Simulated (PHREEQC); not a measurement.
**Spent oxide etchant: an equilibrium model**

Solution (25 °C): 0.0013 mol NH4HF2, 0.13 mol (NH4)2SiF6 and 0.00061 mol H2SO4 per kg of water. Closed to the air; pH follows from the charge balance.

All values are PHREEQC results (ion-association model, phreeqc.dat), not measurements.

Q: Give the saturation index SI = log(IAP/K) of Chalcedony (SiO2), Quartz (SiO2), SiO2(a) (SiO2), before anything precipitates. Which could form?

A: Chalcedony +0.24; Quartz +0.67; SiO2(a) -0.60. Supersaturated: Chalcedony, Quartz. (pH 2.92.)

SiF6-2 is the database's only silicon fluoride.
